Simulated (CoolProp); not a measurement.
A single-stage vapour-compression cycle with the fluid: evaporating at 252.15 K (dew point), condensing at 308.15 K (bubble point), superheat 2 K, subcooling 2 K, compressor efficiency 0.9, no pressure losses. The same conditions are run with several fluids, on thermodynamics alone (safety and materials aside).

Model: reference Helmholtz-energy equation of state of each fluid (R142b: Lemmon 2006; CF3OCH3 (HFE-143m): Akasaka 2012; cis-2-butene: Lemmon 2005; n-perfluorobutane: Gao 2022; R123: Younglove 1994; R1234ze(E): Thol 2016), in CoolProp.

```csv
fluid,cooling COP,pressure ratio,discharge temperature (K),refrigerating effect (kJ/kg),volumetric capacity (kJ/m³)
R142b,3.28,7.45,323.2,163,486
CF3OCH3 (HFE-143m),3.09,6.72,317.4,138,779
cis-2-butene,3.37,8.24,327.7,323,309
n-perfluorobutane,2.35,8.27,308.1,44.9,228
R123,3.35,11.5,319.9,137,113
R1234ze(E),3.07,7.20,313.4,126,656
```

The compression ends wet for: n-perfluorobutane.
